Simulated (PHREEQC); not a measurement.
# Metal-bearing waste water

Make-up at 80 °C: 6.2 mmol/kgw MnSO4, 23 mmol/kgw HCl and 150 mmol/kgw Na2SO4. Closed to the air; pH follows from the charge balance.

Equilibrium calculation in PHREEQC: ion-association model, wateq4f.dat.

Q: Give the saturation index SI = log(IAP/K) of Mirabilite (Na2SO4:10H2O), Halite (NaCl), before anything precipitates. Which could form?

A: Mirabilite -4.28; Halite -4.26. All of them are undersaturated. (pH 2.75.)

Constants without temperature data keep their 25 °C values here.

A positive SI says that a solid can form, not how fast.
